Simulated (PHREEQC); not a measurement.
Predominance of Pb at 25 °C: total Pb 0.0004 mol/kgw, in an inert sodium salt; pH is set by adding NaOH or an inert acid, and the ionic strength runs from 0.0031 to 0.43 mol/kgw over the map. No CO2 enters from the air. The second axis is log10 of total F in mol/kgw; Pb is present as Pb, under 0.21 atm of O2. The run lets PbF2, Litharge precipitate or redissolve, and no other solid.  Each point names the form that holds most of the Pb.

Equilibrium calculation in PHREEQC: ion-association model, wateq4f.dat.

```
log total F | pH from 1 to 9 in steps of 0.67
    -1 | 1  1  1  1  3  3  3  3  3  3  3  3  2
  -1.5 | 1  1  1  1  1  1  1  1  1  1  1  2  2
    -2 | 1  1  1  1  1  1  1  1  1  1  1  2  2
  -2.5 | 1  1  1  1  1  1  1  1  1  1  1  2  2
    -3 | 1  1  1  1  1  1  1  1  1  1  1  2  2
  -3.5 | 1  1  1  1  1  1  1  1  1  1  1  2  2
    -4 | 1  1  1  1  1  1  1  1  1  1  1  2  2
  -4.5 | 1  1  1  1  1  1  1  1  1  1  1  2  2
    -5 | 1  1  1  1  1  1  1  1  1  1  1  2  2
  -5.5 | 1  1  1  1  1  1  1  1  1  1  1  2  2
    -6 | 1  1  1  1  1  1  1  1  1  1  1  2  2
  -6.5 | 1  1  1  1  1  1  1  1  1  1  1  2  2
    -7 | 1  1  1  1  1  1  1  1  1  1  1  2  2
```

Key: 1 = Pb+2, 2 = Pb3(OH)4+2, 3 = PbF2 (solid).

Phases and species missing from the database can't appear, and slow reactions may keep a real system off this map.
